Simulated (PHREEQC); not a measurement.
Model water analysis in mg/L, 25 °C, pH 3.87, pe 12.1: Na 85.1; K 74.1; Ca 308; Mg 93.6; Cl 198; S(6) as SO4 1060; Cu(2) 0.486; Sr 29.5.

Valence states are taken as typed.

Equilibrium calculation in PHREEQC: ion-association model, wateq4f.dat.

Precipitation was switched off in this run.

Task: Estimate the ionic strength.

Result: ionic strength 0.0377 mol/kgw.

Task: In which forms is Sr present?

Result: Sr+2 73 %, SrSO4 27 % of the Sr.

The solution is supersaturated, for example in Celestite, so a real one may precipitate; this is no full list.
